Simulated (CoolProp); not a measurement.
A single-stage vapour-compression cycle with the fluid: evaporating at 328.15 K (dew point), condensing at 385.15 K (bubble point), superheat 8 K, subcooling 2 K, compressor efficiency 0.75, no pressure losses. The same conditions are run with several fluids, on thermodynamics alone (safety and materials aside).

Model: reference Helmholtz-energy equation of state of each fluid (isobutene: Lemmon 2005; R1234ze(Z): Akasaka 2019; 1,2-dichloroethane: Thol 2015; cyclopropane: Polt 1992; water: Wagner 2002; dimethyl ether: Wu 2011), in CoolProp. The equations of Platzer and Polt are older, rougher fits.

| fluid | cooling COP | pressure ratio | discharge temperature (K) | refrigerating effect (kJ/kg) | volumetric capacity (kJ/m³) |
|---|---|---|---|---|---|
| isobutene | 2.78 | 3.31 | 393.6 | 182 | 2950 |
| R1234ze(Z) | 2.98 | 3.84 | 396.7 | 112 | 2340 |
| 1,2-dichloroethane | 3.75 | 6.07 | 419.9 | 271 | 368 |
| cyclopropane | 2.59 | 2.97 | 408.4 | 201 | 5650 |
| water | 3.45 | 9.72 | 654.8 | 2150 | 220 |
| dimethyl ether | 2.64 | 3.17 | 409.0 | 200 | 5170 |
